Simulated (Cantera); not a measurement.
What does this Cantera script print?

```python
import numpy as np
import cantera as ct

gas_names = """
    OH H2O H
""".split()
cond_names = """
    Ti(a) Ti(b) Ti(L) TiO(a) TiO(b) TiO(L) Ti4O7(s) Ti4O7(L)
""".split()


# ... load() reads the species with a 1 bar reference pressure and builds the phases ...
species = {s.name: s for s in load("nasa_gas.yaml", gas_names) + load("nasa_condensed.yaml", cond_names)}
# Each term lists the table entries of one substance; the one whose range holds T is used.
reactions = {
    'Ti + 2 OH(g) = TiO + H2O(g)':
        [(-1, ['Ti(a)', 'Ti(b)', 'Ti(L)']), (-2, ['OH']), (1, ['TiO(a)', 'TiO(b)', 'TiO(L)']), (1, ['H2O'])],
    '4 Ti + 7 OH(g) = Ti4O7 + 7 H(g)':
        [(-4, ['Ti(a)', 'Ti(b)', 'Ti(L)']), (-7, ['OH']), (1, ['Ti4O7(s)', 'Ti4O7(L)']), (7, ['H'])],
}


def pick(names, T):
    return next(species[n] for n in names if species[n].thermo.min_temp <= T <= species[n].thermo.max_temp)


results = []
for label, terms in reactions.items():
    print(label)
    print("     T/K   dH/kJ  dS/(J/K)   dG/kJ   log10 K")
    for T in [600, 700, 800, 900, 1000, 1100, 1200, 1300, 1400]:
        used = [(nu, pick(names, T)) for nu, names in terms]
        dH = sum(nu * s.thermo.h(T) for nu, s in used) / 1e6
        dS = sum(nu * s.thermo.s(T) for nu, s in used) / 1e3
        dG = dH - T * dS / 1e3
        logK = -dG * 1e6 / (ct.gas_constant * T * np.log(10))
        results.append((label, T, dH, dS, dG, logK, [s.name for _, s in used]))
        print(f"{T:8g} {dH:8.1f} {dS:8.1f} {dG:8.1f} {logK:8.2f}")
```

Output:

```
Ti + 2 OH(g) = TiO + H2O(g)
     T/K   dH/kJ  dS/(J/K)   dG/kJ   log10 K
     600   -864.7   -178.6   -757.6    65.95
     700   -864.6   -178.4   -739.7    55.20
     800   -864.3   -178.0   -721.9    47.13
     900   -863.9   -177.5   -704.1    40.87
    1000   -863.3   -176.9   -686.4    35.85
    1100   -862.8   -176.4   -668.7    31.76
    1200   -866.0   -179.2   -651.0    28.34
    1300   -860.3   -174.7   -633.2    25.44
    1400   -858.7   -173.5   -615.8    22.98
4 Ti + 7 OH(g) = Ti4O7 + 7 H(g)
     T/K   dH/kJ  dS/(J/K)   dG/kJ   log10 K
     600  -2130.6   -355.2  -1917.5   166.93
     700  -2120.8   -340.0  -1882.8   140.49
     800  -2110.7   -326.5  -1849.5   120.76
     900  -2100.6   -314.7  -1817.4   105.48
    1000  -2090.9   -304.4  -1786.5    93.31
    1100  -2082.5   -296.4  -1756.5    83.41
    1200  -2089.6   -302.6  -1726.6    75.15
    1300  -2078.9   -294.0  -1696.7    68.17
    1400  -2068.7   -286.4  -1667.7    62.22
```

Cantera with NASA thermochemical tables; ideal gases at 1 bar, condensed phases pure. TiO: taken at fixed stoichiometry. Condensed species are held in their standard states even where they would react or evaporate.
